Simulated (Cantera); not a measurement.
An adiabatic, constant-volume homogeneous reactor starts with C2H4 : O2 : N2 = 1 : 2.73 : 10.3 (molar parts), equivalence ratio 1.1, at 1075 K and 1.01 bar. Integrator tolerance rtol = 1e-08.

Computed with Cantera and GRI-Mech 3.0 (53 species, 325 reactions). GRI-Mech 3.0 was tuned for natural gas; its chemistry of ethylene as a main component is partial and can be far from experiment.

**Question.** What does this change do: initial temperature 1075 to 1800 K?

**Answer.** 
```csv
quantity,before,after
time of steepest temperature rise,17.3 ms,11.7 µs
temperature at 0.400 s,2923 K,3086 K
equilibrium temperature,2923 K,3086 K
x(C2H4) at 0.400 s,<1e-12 (gas-phase equilibrium <1e-12),<1e-12 (gas-phase equilibrium <1e-12)
x(O2) at 0.400 s,0.0156 (gas-phase equilibrium 0.0156),0.0219 (gas-phase equilibrium 0.0219)
x(C2H) at 0.400 s,<1e-12 (gas-phase equilibrium <1e-12),<1e-12 (gas-phase equilibrium <1e-12)
x(OH) at 0.400 s,0.0182 (gas-phase equilibrium 0.0182),0.0277 (gas-phase equilibrium 0.0277)
x(HCN) at 0.400 s,7.58e-9 (gas-phase equilibrium 7.58e-9),1.29e-8 (gas-phase equilibrium 1.29e-8)
x(CH2) at 0.400 s,<1e-12 (gas-phase equilibrium <1e-12),<1e-12 (gas-phase equilibrium <1e-12)
```
Above 3000 K some thermodynamic fits are extrapolated.

**Question.** What does this change do: pressure from 1.01 bar to 21.0 bar?

**Answer.** 
| quantity | before | after |
|---|---|---|
| time of steepest temperature rise | 17.3 ms | 11.6 ms |
| temperature at 0.400 s | 2923 K | 3176 K |
| equilibrium temperature | 2923 K | 3176 K |
| x(C2H4) at 0.400 s | <1e-12 (gas-phase equilibrium <1e-12) | <1e-12 (gas-phase equilibrium <1e-12) |
| x(O2) at 0.400 s | 0.0156 (gas-phase equilibrium 0.0156) | 0.00885 (gas-phase equilibrium 0.00885) |
| x(C2H) at 0.400 s | <1e-12 (gas-phase equilibrium <1e-12) | <1e-12 (gas-phase equilibrium <1e-12) |
| x(OH) at 0.400 s | 0.0182 (gas-phase equilibrium 0.0182) | 0.0131 (gas-phase equilibrium 0.0131) |
| x(HCN) at 0.400 s | 7.58e-9 (gas-phase equilibrium 7.58e-9) | 7.81e-8 (gas-phase equilibrium 7.81e-8) |
| x(CH2) at 0.400 s | <1e-12 (gas-phase equilibrium <1e-12) | 3.96e-12 (gas-phase equilibrium 4.27e-12) |
The pressure lies above the range GRI-Mech 3.0 was tuned for (to about 10 atm). Above 3000 K some thermodynamic fits are extrapolated.
